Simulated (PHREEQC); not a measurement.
Part of a PHREEQC output (ion-association model, wateq4f.dat) (species under 1e-09 mol/kgw left out):

```
Initial solution 1.

-----------------------------Solution composition------------------------------

	Elements           Molality       Moles

	C(4)              1.977e-02   1.977e-02  Equilibrium with CO2(g)
	Li                1.600e-02   1.600e-02
	Ni                1.300e-01   1.300e-01
	S(6)              2.130e-01   2.130e-01

----------------------------Description of solution----------------------------

                                       pH  =   1.440      Charge balance
                                       pe  =   4.000
                        Activity of water  =   0.994
                 Ionic strength (mol/kgw)  =   3.438e-01
                       Mass of water (kg)  =   1.000e+00
                 Total alkalinity (eq/kg)  =  -1.500e-01
                       Total CO2 (mol/kg)  =   1.977e-02
                       Temperature (°C)  =  45.00
                  Electrical balance (eq)  =  -3.399e-11
 Percent error, 100*(Cat-|An|)/(Cat+|An|)  =  -0.00
                               Iterations  =  10
                                  Total H  = 1.111624e+02
                                  Total O  = 5.639777e+01

----------------------------Distribution of species----------------------------

                                               Log       Log       Log    mole V
   Species          Molality    Activity  Molality  Activity     Gamma  cm³/mol

   H+              4.712e-02   3.634e-02    -1.327    -1.440    -0.113      0.00
   H2O             5.551e+01   9.937e-01     1.744    -0.003     0.000     18.19
C(4)          1.977e-02
   CO2             1.977e-02   2.140e-02    -1.704    -1.670     0.034     (0)
   NiHCO3+         1.183e-06   8.551e-07    -5.927    -6.068    -0.141     (0)
   HCO3-           4.258e-07   3.005e-07    -6.371    -6.522    -0.151     (0)
Li            1.600e-02
   Li+             1.515e-02   1.089e-02    -1.820    -1.963    -0.143     (0)
   LiSO4-          8.504e-04   5.920e-04    -3.070    -3.228    -0.157     (0)
Ni            1.300e-01
   Ni+2            7.556e-02   2.061e-02    -1.122    -1.686    -0.564     (0)
   NiSO4           5.432e-02   5.879e-02    -1.265    -1.231     0.034     (0)
   Ni(SO4)2-2      1.226e-04   3.345e-05    -3.911    -4.476    -0.564     (0)
   NiHCO3+         1.183e-06   8.551e-07    -5.927    -6.068    -0.141     (0)
S(6)          2.130e-01
   HSO4-           1.029e-01   7.029e-02    -0.988    -1.153    -0.165     (0)
   SO4-2           5.471e-02   1.245e-02    -1.262    -1.905    -0.643     (0)
   NiSO4           5.432e-02   5.879e-02    -1.265    -1.231     0.034     (0)
   LiSO4-          8.504e-04   5.920e-04    -3.070    -3.228    -0.157     (0)
   Ni(SO4)2-2      1.226e-04   3.345e-05    -3.911    -4.476    -0.564     (0)

------------------------------Saturation indices-------------------------------

  Phase               SI** log IAP   log K(318 K,   1 atm)

  Bunsenite       -10.16      1.19   11.35  NiO
  CO2(g)           -0.00     -1.67   -1.67  CO2
  H2(g)           -10.88    -14.11   -3.23  H2
  H2O(g)           -1.03     -0.00    1.03  H2O
  Morenosite       -1.39     -3.61   -2.22  NiSO4:7H2O
  Ni(OH)2         -11.02      1.19   12.20  Ni(OH)2
  Ni4(OH)6SO4     -32.03     -0.03   32.00  Ni4(OH)6SO4
  O2(g)           -55.11    -58.12   -3.01  O2
  Retgersite       -1.62     -3.61   -1.99  NiSO4:6H2O

**For a gas, SI = log10(fugacity). Fugacity = pressure * phi / 1 atm.
  For ideal gases, phi = 1.
```

What share of the Li does its main species hold, and what mean charge does dissolved Li carry?

Li+ holds 95 % of the Li; over all its species the charge per Li is 0.89.

No solid was allowed to form. At this temperature some constants are extrapolated from 25 °C, and those without enthalpy data are left unchanged. Rows of some solids may be left out of the saturation table. The pe isn't typed and stays at its default of 4, so the indices of metals, sulfur and redox gases mean little. Solids whose constants lack an enthalpy keep their 25 °C log K in the table.
